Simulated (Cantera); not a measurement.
A freely propagating, adiabatic, planar premixed flame of 4.47 % C2H6, 20.1 % O2, 75.5 % N2, unburnt at 598 K and 0.660 bar; mixture-averaged transport, grid criteria slope 0.08 and curve 0.16, no radiation.

Cantera simulation using GRI-Mech 3.0 (53 species, 325 reactions); the numbers are that mechanism's predictions, not measurements. Burning velocities carry a grid error of a few per cent, more on coarse grids.

x: mole fraction of selected species; z is measured from the peak of heat release.

```csv
z (mm),T (K),u (m/s),x C2H6,x O2,x CO,x CH2CO,x HCN,x OH
-1.40,598,1.24,0.0446,0.200,5.26e-6,<1e-8,<1e-8,<1e-8
-0.935,600,1.24,0.0446,0.200,5.55e-5,1.26e-7,<1e-8,<1e-8
-0.701,606,1.26,0.0444,0.199,0.000230,7.22e-7,<1e-8,<1e-8
-0.468,644,1.34,0.0436,0.195,0.00147,8.39e-6,1.26e-8,6.80e-8
-0.234,924,1.96,0.0333,0.170,0.0122,0.000161,1.56e-7,2.52e-5
-0.117,1276,2.75,0.0163,0.135,0.0285,0.000538,4.39e-7,0.000245
0,[?],3.58,[?],[?],0.0470,[?],[?],[?]
0.117,1779,3.90,8.89e-6,0.0701,0.0468,0.000189,7.83e-7,0.00601
0.234,1820,3.98,1.34e-8,0.0608,0.0379,1.47e-5,3.15e-7,0.00784
0.468,1872,4.07,<1e-8,0.0545,0.0264,5.80e-8,3.52e-8,0.00891
0.935,1939,4.19,<1e-8,0.0508,0.0187,<1e-8,<1e-8,0.00925
1.87,2019,4.34,<1e-8,0.0484,0.0146,<1e-8,<1e-8,0.00884
3.74,2096,4.48,<1e-8,0.0463,[?],<1e-8,<1e-8,[?]
```

Complete the blanks.


- 0, T (K): 1636
- 0, x C2H6: 0.00154
- 0, x O2: 0.0944
- 0, x CH2CO: 0.000747
- 0, x HCN: 9.23e-7
- 0, x OH: 0.00227
- 3.74, x CO: 0.0107
- 3.74, x OH: 0.00776
